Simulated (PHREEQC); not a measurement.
PHREEQC input (ion-association model, phreeqc.dat):

```
SOLUTION 1
  temp 80
  units mmol/kgw
  pH 7 charge
  Cl 15.6
  Ca 7.8
  F 0.74
  Na 0.74
  Br 1.4
  N(-3) 1.4
END
```

Output (species under 1e-10 mol/kgw left out):

```
Initial solution 1.

-----------------------------Solution composition------------------------------

	Elements           Molality       Moles

	Br                1.400e-03   1.400e-03
	Ca                7.800e-03   7.800e-03
	Cl                1.560e-02   1.560e-02
	F                 7.400e-04   7.400e-04
	N(-3)             1.400e-03   1.400e-03
	Na                7.400e-04   7.400e-04

----------------------------Description of solution----------------------------

                                       pH  =   5.675      Charge balance
                                       pe  =   4.000
    Specific Conductance (µS/cm,  80°C)  = 5145
                        Density (g/cm³)  =   0.97261
                               Volume (L)  =   1.02922
                        Activity of water  =   1.000
                 Ionic strength (mol/kgw)  =   2.553e-02
                       Mass of water (kg)  =   1.000e+00
                 Total alkalinity (eq/kg)  =   3.892e-16
                       Temperature (°C)  =  80.00
                  Electrical balance (eq)  =   1.055e-15
 Percent error, 100*(Cat-|An|)/(Cat+|An|)  =   0.00
                               Iterations  =   6
                                  Total H  = 1.110180e+02
                                  Total O  = 5.550622e+01

----------------------------Distribution of species----------------------------

                                               Log       Log       Log    mole V
   Species          Molality    Activity  Molality  Activity     Gamma  cm³/mol

   H+              2.434e-06   2.113e-06    -5.614    -5.675    -0.061      0.00
   OH-             1.455e-07   1.219e-07    -6.837    -6.914    -0.077     -4.43
   H2O             5.551e+01   9.995e-01     1.744    -0.000     0.000     18.54
Br            1.400e-03
   Br-             1.400e-03   1.168e-03    -2.854    -2.932    -0.079     24.88
Ca            7.800e-03
   Ca+2            7.800e-03   4.063e-03    -2.108    -2.391    -0.283    -18.30
   CaOH+           3.785e-10   3.190e-10    -9.422    -9.496    -0.074     (0)
Cl            1.560e-02
   Cl-             1.560e-02   1.310e-02    -1.807    -1.883    -0.076     17.55
F             7.400e-04
   F-              7.340e-04   6.151e-04    -3.134    -3.211    -0.077     -2.48
   HF              5.737e-06   5.771e-06    -5.241    -5.239     0.003     13.90
   NaF             2.202e-07   2.215e-07    -6.657    -6.655     0.003      8.44
   HF2-            1.805e-08   1.521e-08    -7.743    -7.818    -0.074     22.47
N(-3)         1.400e-03
   NH4+            1.392e-03   1.157e-03    -2.856    -2.937    -0.080     18.06
   NH3             8.043e-06   8.091e-06    -5.095    -5.092     0.003     24.35
Na            7.400e-04
   Na+             7.398e-04   6.258e-04    -3.131    -3.204    -0.073      0.26
   NaF             2.202e-07   2.215e-07    -6.657    -6.655     0.003      8.44

------------------------------Saturation indices-------------------------------

  Phase               SI** log IAP   log K(353 K,   1 atm)

  Fluorite          1.40     -8.81  -10.21  CaF2
  H2(g)           -19.57    -22.70   -3.13  H2
  H2O(g)           -0.33     -0.00    0.33  H2O
  Halite           -6.69     -5.09    1.61  NaCl
  NH3(g)           -5.95     -5.09    0.86  NH3
  O2(g)           -28.89    -31.99   -3.11  O2

**For a gas, SI = log10(fugacity). Fugacity = pressure * phi / 1 atm.
  For ideal gases, phi = 1.
```

No solid was allowed to form. The solution is supersaturated, for example in Fluorite, so a real one may precipitate; this is no full list. Complexes and solids missing from the database can't appear. At this temperature some constants are extrapolated from 25 °C, and those without enthalpy data are left unchanged. Rows of some solids may be left out of the saturation table. The pe isn't typed and stays at its default of 4, so the indices of metals, sulfur and redox gases mean little. Solids whose constants lack an enthalpy keep their 25 °C log K in the table.
